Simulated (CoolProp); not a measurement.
A single-stage vapour-compression cycle with the fluid: evaporating at 300.15 K (dew point), condensing at 352.15 K (bubble point), superheat 2 K, subcooling 8 K, compressor efficiency 0.6, no pressure losses. The same conditions are run with several fluids, on thermodynamics alone (safety and materials aside).

Model: reference Helmholtz-energy equation of state of each fluid (n-perfluorobutane: Gao 2022; R1234ze(Z): Akasaka 2019; cyclohexane: Zhou 2014; R236EA: Rui 2013; carbonyl sulfide: Lemmon 2006; isobutene: Lemmon 2005), in CoolProp.

Q: Rank n-perfluorobutane, R1234ze(Z), cyclohexane, R236EA, carbonyl sulfide, isobutene by cooling COP, highest first.

A: cyclohexane (3.07), R1234ze(Z) (2.87), isobutene (2.79), R236EA (2.67), carbonyl sulfide (2.60), n-perfluorobutane (1.98)

```tsv
fluid	pressure ratio	discharge temperature (K)	refrigerating effect (kJ/kg)	volumetric capacity (kJ/m³)
n-perfluorobutane	3.97	352.1	36.5	1090
R1234ze(Z)	4.41	370.6	147	1370
cyclohexane	6.76	372.3	307	148
R236EA	4.43	355.1	98.8	1420
carbonyl sulfide	2.98	412.3	178	6890
isobutene	3.70	365.7	249	1980
```

The compression ends wet for: n-perfluorobutane.
